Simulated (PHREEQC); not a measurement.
PHREEQC input (ion-association model, wateq4f.dat):

```
SOLUTION 1
  temp 16
  units mol/kgw
  pH 7 charge
  Br 0.054
  Na 0.054
END
```

Output:

```
Initial solution 1.

-----------------------------Solution composition------------------------------

	Elements           Molality       Moles

	Br                5.400e-02   5.400e-02
	Na                5.400e-02   5.400e-02

----------------------------Description of solution----------------------------

                                       pH  =   7.144      Charge balance
                                       pe  =   4.000
                        Activity of water  =   0.998
                 Ionic strength (mol/kgw)  =   5.400e-02
                       Mass of water (kg)  =   1.000e+00
                 Total alkalinity (eq/kg)  =  -1.755e-18
                       Temperature (°C)  =  16.00
                  Electrical balance (eq)  =  -2.923e-17
 Percent error, 100*(Cat-|An|)/(Cat+|An|)  =  -0.00
                               Iterations  =   4
                                  Total H  = 1.110124e+02
                                  Total O  = 5.550622e+01

----------------------------Distribution of species----------------------------

                                               Log       Log       Log    mole V
   Species          Molality    Activity  Molality  Activity     Gamma  cm³/mol

   H+              8.424e-08   7.181e-08    -7.074    -7.144    -0.069      0.00
   OH-             8.424e-08   6.812e-08    -7.074    -7.167    -0.092     (0)
   H2O             5.551e+01   9.982e-01     1.744    -0.001     0.000     18.04
Br            5.400e-02
   Br-             5.400e-02   4.424e-02    -1.268    -1.354    -0.087     (0)
H(0)          7.909e-26
   H2              3.955e-26   4.004e-26   -25.403   -25.397     0.005     (0)
Na            5.400e-02
   Na+             5.400e-02   4.435e-02    -1.268    -1.353    -0.085     (0)
O(0)          0.000e+00
   O2              0.000e+00   0.000e+00   -44.587   -44.582     0.005     (0)

------------------------------Saturation indices-------------------------------

  Phase               SI** log IAP   log K(289 K,   1 atm)

  H2(g)           -22.29    -25.40   -3.11  H2
  H2O(g)           -1.75     -0.00    1.75  H2O
  O2(g)           -41.76    -44.58   -2.82  O2

**For a gas, SI = log10(fugacity). Fugacity = pressure * phi / 1 atm.
  For ideal gases, phi = 1.
```

No solid was allowed to form. Rows of some solids may be left out of the saturation table. The pe isn't typed and stays at its default of 4, so the indices of metals, sulfur and redox gases mean little. Solids whose constants lack an enthalpy keep their 25 °C log K in the table.
